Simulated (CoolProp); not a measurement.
A single-stage vapour-compression cycle with R1234ze(Z): evaporating at 309.15 K (dew point), condensing at 340.15 K (bubble point), superheat 2 K, subcooling 8 K, compressor efficiency 0.6, no pressure losses. Each further row changes one setting.

Model: reference Helmholtz-energy equation of state, Akasaka 2019, in CoolProp.

```
case                              cooling COP  pressure ratio  discharge temperature (K)  refrigerating effect (kJ/kg)  volumetric capacity (kJ/m³)
--------------------------------  -----------  --------------  -------------------------  ----------------------------  ---------------------------
as stated                                5.53            2.43                      352.5                           170                         2110
evaporating temperature 314.15 K            ?            2.08                          ?                             ?                         2500
condensing temperature 335.15 K          6.74            2.13                          ?                           177                         2190
subcooling 13 K                          5.75            2.43                      352.5                           177                         2190
superheat 12 K                              ?            2.43                      362.7                           180                         2130
compressor efficiency 0.5                4.60            2.43                      358.3                           170                         2110
```

Question: Fill in the missing entries.

Answer: 
- evaporating temperature 314.15 K, cooling COP: 6.83
- evaporating temperature 314.15 K, discharge temperature (K): 350.5
- evaporating temperature 314.15 K, refrigerating effect (kJ/kg): 173
- condensing temperature 335.15 K, discharge temperature (K): 346.3
- superheat 12 K, cooling COP: 5.56
